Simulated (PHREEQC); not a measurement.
# Copper plating or etch bath (model solution)

A solution holds 0.0013 mol/kgw CuSO4, 0.0028 mol/kgw HNO3 and 0.011 mol/kgw FeCl3, at 30 °C. It is in equilibrium with CO2 at log p = -3.5 (atm). Otherwise closed; pH follows from the charge balance.

Model: ion-association model, wateq4f.dat, run in PHREEQC.

Problem. Give the saturation index SI = log(IAP/K) of Hematite (Fe2O3), Goethite (FeOOH), Chalcanthite (CuSO4:5H2O), Fe(OH)3(a) (Fe(OH)3), before anything precipitates. Which could form?

Solution. Hematite +11.46; Goethite +4.72; Chalcanthite -4.72; Fe(OH)3(a) -1.35. Supersaturated: Hematite, Goethite. (pH 2.21.)
